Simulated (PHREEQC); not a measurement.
PHREEQC input (ion-association model, phreeqc.dat):

```
SOLUTION_MASTER_SPECIES
  Tma  Tma+  0  Tma  74.145  # tetramethylammonium, taken as a free cation
SOLUTION_SPECIES
  Tma+ = Tma+
    -log_k 0
    -gamma 4.0 0
SOLUTION 1
  temp 25
  units mol/kgw
  pH 7 charge
  F 0.51114
  Tma 0.00014
  Si 0.085
  P 0.0015
END
```

Output (species under 1e-08 mol/kgw left out):

```
Initial solution 1.

-----------------------------Solution composition------------------------------

	Elements           Molality       Moles

	F                 5.111e-01   5.111e-01
	P                 1.500e-03   1.500e-03
	Si                8.500e-02   8.500e-02
	Tma               1.400e-04   1.400e-04

----------------------------Description of solution----------------------------

                                       pH  =   0.880      Charge balance
                                       pe  =   4.000
    Specific Conductance (µS/cm,  25°C)  = 45039
                        Density (g/cm³)  =   1.00555
                               Volume (L)  =   1.00695
                        Activity of water  =   0.996
                 Ionic strength (mol/kgw)  =   2.505e-01
                       Mass of water (kg)  =   1.000e+00
                 Total alkalinity (eq/kg)  =  -5.125e-01
                       Temperature (°C)  =  25.00
                  Electrical balance (eq)  =  -1.833e-15
 Percent error, 100*(Cat-|An|)/(Cat+|An|)  =  -0.00
                               Iterations  =  11
                                  Total H  = 1.112004e+02
                                  Total O  = 5.551844e+01

----------------------------Distribution of species----------------------------

                                               Log       Log       Log    mole V
   Species          Molality    Activity  Molality  Activity     Gamma  cm³/mol

   H+              1.669e-01   1.317e-01    -0.777    -0.880    -0.103      0.00
   H2O             5.551e+01   9.955e-01     1.744    -0.002     0.000     18.07
F             5.111e-01
   SiF6-2          8.344e-02   2.296e-02    -1.079    -1.639    -0.560     44.34
   HF              1.039e-02   1.101e-02    -1.983    -1.958     0.025     12.50
   F-              8.096e-05   5.575e-05    -4.092    -4.254    -0.162     -0.87
   HF2-            3.191e-06   2.355e-06    -5.496    -5.628    -0.132     22.50
P             1.500e-03
   H3PO4           1.396e-03   1.479e-03    -2.855    -2.830     0.025     47.41
   H2PO4-          1.041e-04   7.626e-05    -3.982    -4.118    -0.135     33.93
Si            8.500e-02
   SiF6-2          8.344e-02   2.296e-02    -1.079    -1.639    -0.560     44.34
   H4SiO4          1.557e-03   1.649e-03    -2.808    -2.783     0.025     52.08
Tma           1.400e-04
   Tma+            1.400e-04   9.820e-05    -3.854    -4.008    -0.154     (0)

------------------------------Saturation indices-------------------------------

  Phase               SI** log IAP   log K(298 K,   1 atm)

  Chalcedony        0.77     -2.78   -3.55  SiO2
  H2(g)            -9.81    -12.91   -3.10  H2
  H2O(g)           -1.50     -0.00    1.50  H2O
  O2(g)           -63.67    -66.56   -2.89  O2
  Quartz            1.20     -2.78   -3.98  SiO2
  SiO2(a)          -0.07     -2.78   -2.71  SiO2

**For a gas, SI = log10(fugacity). Fugacity = pressure * phi / 1 atm.
  For ideal gases, phi = 1.
```

Precipitation was switched off in this run. Saturation is exceeded, for instance for Quartz (slow to form), Chalcedony (slow to form); the values hold only as long as no solid forms. (CH3)4N+ isn't in the database: it is added as a free cation with an ion size of 4 Å. SiF6-2 is the database's only silicon fluoride. Rows of some solids may be left out of the saturation table. The pe isn't typed and stays at its default of 4, so the indices of metals, sulfur and redox gases mean little. The printed conductance leaves out ions that have no diffusion coefficient in the database.
